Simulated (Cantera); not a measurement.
A perfectly stirred reactor is fed with C2H4 : O2 : N2 = 1 : 6 : 22.6 (molar parts), at 1430 Torr; it is adiabatic with a 775 K inlet, and is followed from long to short residence time, starting on the burning branch (τ in s: 0.17, 0.073, 0.031, 0.013, 0.0057, 0.0024, 0.001, 0.00044, 0.00019, 8.1e-05).

Computed with Cantera and GRI-Mech 3.0 (53 species, 325 reactions). GRI-Mech 3.0 was tuned for natural gas; its chemistry of ethylene as a main component is partial and can be far from experiment.

Question: Predict: blow-out, bracketed by the residence times tried; x(C2H4) at τ = 0.170 s; x(O2) at τ = 0.170 s; x(H2O2) at τ = 0.170 s; x(CO2) at τ = 0.170 s; x(C2H4) at τ = 2.40 ms; x(O2) at τ = 2.40 ms; x(H2O2) at τ = 2.40 ms; x(CO2) at τ = 2.40 ms.

Answer: 
```json
{
 "blow_out_bracketed_by_the_residence_times_tried": "burning at 81.0 µs, the shortest tried",
 "x(C2H4) at τ = 0.170 s": "1.24e-6",
 "x(O2) at τ = 0.170 s": "0.101",
 "x(H2O2) at τ = 0.170 s": "5.67e-8",
 "x(CO2) at τ = 0.170 s": "0.0672",
 "x(C2H4) at τ = 2.40 ms": "2.10e-5",
 "x(O2) at τ = 2.40 ms": "0.101",
 "x(H2O2) at τ = 2.40 ms": "1.80e-7",
 "x(CO2) at τ = 2.40 ms": "0.0641"
}
```
